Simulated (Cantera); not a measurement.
Cantera with NASA thermochemical tables; ideal gases at 1 bar, condensed phases pure. Values are per mole of reaction as written; species without (g) are pure solids or liquids, kept so even where they would boil at 1 bar.

NF3(g) + 2 BCl3(g) → BF3(g) + 6 Cl(g) + BN

| T (K) | ΔH° (kJ) | ΔS° (J/K) | ΔG° (kJ) | log10 K |
|---|---|---|---|---|
| 548 | 283.6 | 431.0 | 47.5 | -4.52 |
| 648 | … | … | … | … |
| 748 | 286.9 | 436.1 | -39.3 | 2.74 |
| 848 | 288.4 | 437.9 | -83.0 | 5.11 |
| 948 | … | … | … | … |
| 1048 | 291.1 | 440.8 | -170.9 | 8.52 |
| 1148 | 292.4 | 442.0 | -215.0 | 9.78 |

Task: Some entries are withheld; supply them.

Result: 
- 648, ΔH° (kJ): 285.3
- 648, ΔS° (J/K): 433.8
- 648, ΔG° (kJ): 4.2
- 648, log10 K: -0.34
- 948, ΔH° (kJ): 289.8
- 948, ΔS° (J/K): 439.4
- 948, ΔG° (kJ): -126.8
- 948, log10 K: 6.99
